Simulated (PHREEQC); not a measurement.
Synthetic water in mmol/kgw, 20 °C, pH 5.78, pe -1.5:

| constituent | mmol/kgw |
|---|---|
| Na | 0.0406 |
| K | 0.000511 |
| Ca | 0.0215 |
| Mg | 0.00834 |
| Cl | 0.0373 |
| S(6) | 0.0208 |
| Alkalinity (meq/kgw) | 0.0221 |
| B | 1.36e-05 |
| Sr | 0.000342 |
| N(-3) | 0.000212 |
| Ba | 2.82e-05 |
| Li | 3.24e-05 |
| Si | 1.24e-05 |

Valence states are taken as typed.

All values are PHREEQC results (ion-association model, phreeqc.dat), not measurements.

Each row changes one thing in this solution. This is a speciation only: nothing precipitates in the calculation.

```tsv
case	CO2 (mol/kgw)	HCO3- (mol/kgw)	CaSO4 (mol/kgw)	MgSO4 (mol/kgw)	CaHCO3+ (mol/kgw)	NaSO4- (mol/kgw)	SI of Barite (BaSO4)	SI of Quartz (SiO2)
as made	9.37e-5	2.38e-5	6.78e-8	3.16e-8	5.64e-9	3.85e-9	-2.39	-3.85
pH from 5.78 to 5.5 at the same alkalinity	0.000190	?	?	3.16e-8	6.00e-9	3.85e-9	-2.39	-3.85
all concentrations times 2 at the same typed pH	0.000180	4.59e-5	2.57e-7	1.20e-7	2.12e-8	1.50e-8	-1.82	-3.55
temperature from 20 to 55 °C at the same typed pH	7.50e-5	2.37e-5	8.54e-8	7.15e-8	7.91e-9	4.70e-9	-2.68	-4.33
```

Some entries are withheld; supply them.


- pH from 5.78 to 5.5 at the same alkalinity, HCO3- (mol/kgw): 2.53e-5
- pH from 5.78 to 5.5 at the same alkalinity, CaSO4 (mol/kgw): 6.77e-8

Away from 25 °C the constants follow the database's enthalpies or fits; those with neither stay at their 25 °C values.
